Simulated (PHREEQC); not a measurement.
PHREEQC input (Pitzer model, pitzer.dat):

```
SOLUTION 1
  temp 25
  units mol/kgw
  pH 7 charge
  Cl 8.7
  Li 5.7
  Na 3
END
```

Output (species under 1e-08 mol/kgw left out):

```
Initial solution 1.

-----------------------------Solution composition------------------------------

	Elements           Molality       Moles

	Cl                8.700e+00   8.700e+00
	Li                5.700e+00   5.700e+00
	Na                3.000e+00   3.000e+00

----------------------------Description of solution----------------------------

                                       pH  =   5.585      Charge balance
                                       pe  =   4.000
    Specific Conductance (µS/cm,  25°C)  = 262391
                        Density (g/cm³)  =   1.19317
                               Volume (L)  =   1.18757
                        Activity of water  =   0.526
                 Ionic strength (mol/kgw)  =   8.700e+00
                       Mass of water (kg)  =   1.000e+00
                 Total alkalinity (eq/kg)  =   1.039e-15
                       Temperature (°C)  =  25.00
                  Electrical balance (eq)  =   3.057e-12
 Percent error, 100*(Cat-|An|)/(Cat+|An|)  =   0.00
                               Iterations  =  11
                         Gamma iterations  =   6
                      Osmotic coefficient  =   2.04698
                         Density of water  =   0.99704
                                  Total H  = 1.110124e+02
                                  Total O  = 5.550622e+01

----------------------------Distribution of species----------------------------

                                                    MacInnes  MacInnes
                                MacInnes       Log       Log       Log    mole V
   Species          Molality    Activity  Molality  Activity     Gamma  cm³/mol

   OH-             4.518e-08   2.050e-09    -7.345    -8.688    -1.343      8.13
   H+              4.518e-08   2.599e-06    -7.345    -5.585     1.760      0.00
   H2O             5.551e+01   5.264e-01     1.744    -0.279     0.000     18.07
Cl            8.700e+00
   Cl-             8.700e+00   5.933e+00     0.940     0.773    -0.166     20.45
Li            5.700e+00
   Li+             5.700e+00   2.250e+02     0.756     2.352     1.596      0.23
Na            3.000e+00
   Na+             3.000e+00   2.700e+01     0.477     1.431     0.954      1.80

------------------------------Saturation indices-------------------------------

  Phase               SI** log IAP   log K(298 K,   1 atm)

  H2O(g)           -1.78     -0.28    1.50  H2O
  Halite            0.62      2.20    1.58  NaCl

**For a gas, SI = log10(fugacity). Fugacity = pressure * phi / 1 atm.
  For ideal gases, phi = 1.
```

No solid was allowed to form. Examples of supersaturated solids here: Halite. Others may be too. Complexes and solids missing from the database can't appear. Rows of some solids may be left out of the saturation table. The pe isn't typed and stays at its default of 4, so the indices of metals, sulfur and redox gases mean little.
